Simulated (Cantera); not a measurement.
**Adiabatic ignition**

An adiabatic, constant-volume homogeneous reactor starts with C2H4 : O2 : N2 = 1 : 2.73 : 10.3 (molar parts), equivalence ratio 1.1, at 1600 K and 1.01 bar.

Detailed kinetics in Cantera: GRI-Mech 3.0 (53 species, 325 reactions). GRI-Mech 3.0 was tuned for natural gas; its chemistry of ethylene as a main component is partial and can be far from experiment. Above 3000 K some thermodynamic fits are extrapolated.

```
t (s)     T (K)  P (bar)  x C2H4    x O2      x H2   x C2H6     x N2O      x O    x NO2
--------  -----  -------  ------  ------  --------  -------  --------  -------  -------
1.00e-6    1600     1.01  0.0713   0.195   3.48e-6   <1e-12    <1e-12  4.15e-9   <1e-12
3.35e-6    1600     1.01  0.0713   0.195   1.19e-5   <1e-12  1.06e-12  3.68e-8   <1e-12
1.12e-5    1600     1.01  0.0710   0.194  0.000108  2.69e-8  1.26e-10  8.97e-6   <1e-12
3.77e-5    2935     2.04  <1e-12  0.0266    0.0225   <1e-12   5.62e-7   0.0184  2.14e-7
0.000126   3050     2.10  <1e-12  0.0230    0.0214   <1e-12   9.41e-7   0.0143  1.77e-6
0.000423   3043     2.10  <1e-12  0.0208    0.0218   <1e-12   1.08e-6   0.0131  3.48e-6
0.00142    3042     2.09  <1e-12  0.0205    0.0219   <1e-12   1.10e-6   0.0130  3.68e-6
0.00475    3042     2.09  <1e-12  0.0205    0.0219   <1e-12   1.10e-6   0.0130  3.68e-6
0.0159     3042     2.09  <1e-12  0.0205    0.0219   <1e-12   1.10e-6   0.0130  3.68e-6
0.0534     3042     2.09  <1e-12  0.0205    0.0219   <1e-12   1.10e-6   0.0130  3.68e-6
0.179      3042     2.09  <1e-12  0.0205    0.0219   <1e-12   1.10e-6   0.0130  3.68e-6
0.600      3042     2.09  <1e-12  0.0205    0.0219   <1e-12   1.10e-6   0.0130  3.68e-6
```
x: mole fraction; the columns are a selection and need not sum to one.

The time of steepest temperature rise is 21.3 µs and the temperature at 0.600 s is 3042 K. The equilibrium temperature comes out as 3042 K and the x(C2H4) at 0.600 s is <1e-12 (gas-phase equilibrium <1e-12). The x(O2) at 0.600 s comes out as 0.0205 (gas-phase equilibrium 0.0205) and the x(H2) at 0.600 s is 0.0219 (gas-phase equilibrium 0.0219).
